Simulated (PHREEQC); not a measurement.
PHREEQC input (Pitzer model, pitzer.dat):

```
SOLUTION 1
  temp 61
  units mol/kgw
  pH 7 charge
  S(6) 0.018
  Ca 0.01
  Na 0.136
  Cl 0.18
  K 0.06
END
```

Output:

```
Initial solution 1.

-----------------------------Solution composition------------------------------

	Elements           Molality       Moles

	Ca                1.000e-02   1.000e-02
	Cl                1.800e-01   1.800e-01
	K                 6.000e-02   6.000e-02
	Na                1.360e-01   1.360e-01
	S(6)              1.800e-02   1.800e-02

----------------------------Description of solution----------------------------

                                       pH  =   6.618      Charge balance
                                       pe  =   4.000
    Specific Conductance (µS/cm,  61°C)  = 41353
                        Density (g/cm³)  =   0.99237
                               Volume (L)  =   1.02178
                        Activity of water  =   0.994
                 Ionic strength (mol/kgw)  =   2.440e-01
                       Mass of water (kg)  =   1.000e+00
                 Total alkalinity (eq/kg)  =   1.580e-15
                       Temperature (°C)  =  61.00
                  Electrical balance (eq)  =  -5.017e-12
 Percent error, 100*(Cat-|An|)/(Cat+|An|)  =  -0.00
                               Iterations  =   6
                         Gamma iterations  =   3
                      Osmotic coefficient  =   0.89154
                         Density of water  =   0.98267
                                  Total H  = 1.110124e+02
                                  Total O  = 5.557822e+01

----------------------------Distribution of species----------------------------

                                                    MacInnes  MacInnes
                                MacInnes       Log       Log       Log    mole V
   Species          Molality    Activity  Molality  Activity     Gamma  cm³/mol

   OH-             6.347e-07   4.201e-07    -6.197    -6.377    -0.179     -3.10
   H+              3.327e-07   2.409e-07    -6.478    -6.618    -0.140      0.00
   H2O             5.551e+01   9.935e-01     1.744    -0.003     0.000     18.33
Ca            1.000e-02
   Ca+2            1.000e-02   2.101e-03    -2.000    -2.677    -0.677    -17.02
Cl            1.800e-01
   Cl-             1.800e-01   1.246e-01    -0.745    -0.904    -0.160     18.61
K             6.000e-02
   K+              6.000e-02   4.176e-02    -1.222    -1.379    -0.157     10.18
Na            1.360e-01
   Na+             1.360e-01   9.717e-02    -0.866    -1.012    -0.146      0.28
S(6)          1.800e-02
   SO4-2           1.800e-02   3.143e-03    -1.745    -2.503    -0.758     17.77
   HSO4-           3.020e-07   2.075e-07    -6.520    -6.683    -0.163     41.96

------------------------------Saturation indices-------------------------------

  Phase               SI** log IAP   log K(334 K,   1 atm)

  Arcanite         -3.70     -5.26   -1.56  K2SO4
  Glaserite        -6.82    -10.16   -3.33  NaK3(SO4)2
  Glauberite       -3.86     -9.71   -5.84  Na2Ca(SO4)2
  Goergeyite       -2.47    -31.16  -28.69  K2Ca5(SO4)6H2O
  Gypsum           -0.48     -5.19   -4.71  CaSO4:2H2O
  H2O(g)           -0.69     -0.00    0.69  H2O
  Halite           -3.54     -1.92    1.62  NaCl
  Mirabilite       -4.46     -4.56   -0.10  Na2SO4:10H2O
  Misenite        -57.46    -68.26  -10.81  K8H6(SO4)7
  Portlandite     -10.24    -15.43   -5.19  Ca(OH)2
  Sylvite          -3.47     -2.28    1.18  KCl
  Syngenite        -3.40    -10.44   -7.05  K2Ca(SO4)2:H2O
  Thenardite       -4.05     -4.53   -0.48  Na2SO4

**For a gas, SI = log10(fugacity). Fugacity = pressure * phi / 1 atm.
  For ideal gases, phi = 1.
```

Precipitation was switched off in this run. At this temperature some constants are extrapolated from 25 °C, and those without enthalpy data are left unchanged. Rows of some solids may be left out of the saturation table. The pe isn't typed and stays at its default of 4, so the indices of metals, sulfur and redox gases mean little. Solids whose constants lack an enthalpy keep their 25 °C log K in the table.
